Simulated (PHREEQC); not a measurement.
0.66 g of hydrous ferric oxide (600 m²/g; 0.2 weak and 0.005 strong sites per Fe, Dzombak-Morel constants, diffuse double layer) in 1 kg of water with 0.3 mol/kgw of an inert sodium salt and 5e-06 mol/kgw NiCl2, 1.6e-06 mol/kgw NaH2PO4 and 1.1e-05 mol/kgw NaAsO2, at 25 °C; the pH is set by adding NaOH or the inert anion's acid. No oxygen is let in. CO2 from the air is kept out. Precipitation was switched off in this run.

All values are PHREEQC results (ion-association model, wateq4f.dat), not measurements.

```csv
pH,Ni sorbed (%),P sorbed (%),As sorbed (%),surface charge σ (C/m²),surface potential ψ (mV)
3,0.0,100.0,73.2,0.366,125
3.38,0.0,100.0,86.4,0.362,125
3.75,0.0,100.0,93.4,0.355,124
4.12,0.0,100.0,96.7,0.341,122
4.5,0.1,100.0,98.3,0.316,118
4.88,0.6,100.0,99.0,0.280,112
5.25,2.7,100.0,99.3,0.239,104
5.62,11.2,100.0,99.5,0.195,94
6.38,71.0,100.0,99.6,0.116,70
6.75,91.2,100.0,99.6,0.085,56
7.12,97.8,99.9,99.7,0.058,42
7.5,99.5,99.8,99.7,0.034,26
7.88,99.9,99.4,99.7,0.013,10
8.25,100.0,98.0,99.6,-0.007,-6
8.62,100.0,93.2,99.5,-0.028,-22
9,100.0,79.1,99.3,-0.051,-37
```

Complexes and solids missing from the database can't appear. H3PO4, which wateq4f.dat lacks, is added to it with the constant of phreeqc.dat. The database has no phosphate complexes of Ni. The oxide is taken as insoluble; below pH 4 it would dissolve.
